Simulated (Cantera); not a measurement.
Feed: 1 mol TiCl4, 200 mol H2, 7.9 mol N2, held at 1825 K and 0.100 bar.

These are equilibrium values from Cantera (NASA tables, ideal gas, pure condensed phases), not measurements of a reactor. Candidate condensed phases: NH4Cl, Ti, TiCl2, TiCl3, TiCl4, TiN; 17 gas species. TiN: taken at fixed stoichiometry. Kinetics and transport are ignored.

Base state: H2 0.944, N2 0.0353, HCl 0.0190, H 0.00135, Cl 2.08e-5 (mole fractions); condensed: TiN(s).

Q: What changes in the equilibrium state with this change: pressure from 0.100 bar to 0.180 bar?

A: 
```tsv
species	before	after
H2	0.944	0.945
N2	0.0353	0.0353
HCl	0.0190	0.0191
H	0.00135	0.00101
Cl	2.08e-5	1.55e-5
TiN(s), mol	0.998	0.998
```

Q: What changes in the equilibrium state with this change: pressure from 0.100 bar to 15.0 Pa?

A: 
| species | before | after |
|---|---|---|
| H2 | 0.944 | 0.912 |
| N2 | 0.0353 | 0.0349 |
| H | 0.00135 | 0.0343 |
| HCl | 0.0190 | 0.0179 |
| TiCl2 | 6.43e-6 | 0.000152 |
| Ti | 2.27e-9 | 3.93e-5 |
| TiCl | 1.22e-7 | 7.82e-5 |
| Cl | 2.08e-5 | 0.000513 |
| TiN(s), mol | 0.998 | 0.942 |
The tables' values for TiCl2 are old estimates; treat these amounts as uncertain.

Q: What changes in the equilibrium state with this change: H2 from 200 to 2.2 mol?

A: 
```tsv
species	before	after
N2	0.0353	0.661
HCl	0.0190	0.207
H2	0.944	0.0861
TiCl3	3.58e-6	0.0385
TiCl4	1.17e-8	0.00453
TiCl2	6.43e-6	0.00192
Cl	2.08e-5	0.000749
H	0.00135	0.000409
TiN(s), mol	0.998	0.479
```
The tables' values for TiCl2 are old estimates; treat these amounts as uncertain.
